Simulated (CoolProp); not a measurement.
The fluid at 405.92 K and 0.825 MPa flows at 0.58 m/s in a round tube of 2 mm bore and 1.5 µm roughness, fully developed (64/Re and Nu = 3.66 if laminar; Colebrook and Gnielinski if turbulent). The same conditions are run with several fluids, on thermodynamics alone (safety and materials aside).

Model: reference Helmholtz-energy equation of state of each fluid (CH2F2 (R32): Tillner-Roth 1997; propane: Lemmon 2009; R1234ze(E): Thol 2016), in CoolProp.

| fluid | Reynolds number | Darcy friction factor | pressure drop (Pa/m) | heat-transfer coefficient (W/(m² K)) | mass flow (kg/h) |
|---|---|---|---|---|---|
| CH2F2 (R32) | 845 | … | 83.8 | 44.8 | 0.0863 |
| propane | 1190 | … | 51.5 | 59.6 | … |
| R1234ze(E) | 2060 | 0.0311 | … | … | 0.196 |

Task: Fill in the missing entries.

Result: 
- CH2F2 (R32), Darcy friction factor: 0.0757
- propane, Darcy friction factor: 0.0540
- propane, mass flow (kg/h): 0.0745
- R1234ze(E), pressure drop (Pa/m): 78.1
- R1234ze(E), heat-transfer coefficient (W/(m² K)): 42.1

Transport values come from each fluid's own correlations; those of CH2F2 (R32), R1234ze(E) are estimates that may be off by 10 % or more.
